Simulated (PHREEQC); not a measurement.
0.058 mol of Quartz (SiO2) reacts with 1 kg of water holding 2.8 mmol/kgw KCl at 80 °C by the database's rate law, with 0.37 m² per mol, salt factor 1. O2 is buffered at 0.21 atm. CO2 from the air is kept out. Nothing may precipitate in this run.

Computed with PHREEQC (ion-association model, phreeqc.dat).

Question: Predict SI of Quartz at time (s) = 7500000, 1.25e7, 2.50e7, 3.25e7.

Answer: 
| time (s) | SI of Quartz |
|---|---|
| 7500000 | -2.73 |
| 1.25e7 | -2.51 |
| 2.50e7 | -2.21 |
| 3.25e7 | -2.10 |

Constants without temperature data keep their 25 °C values here.
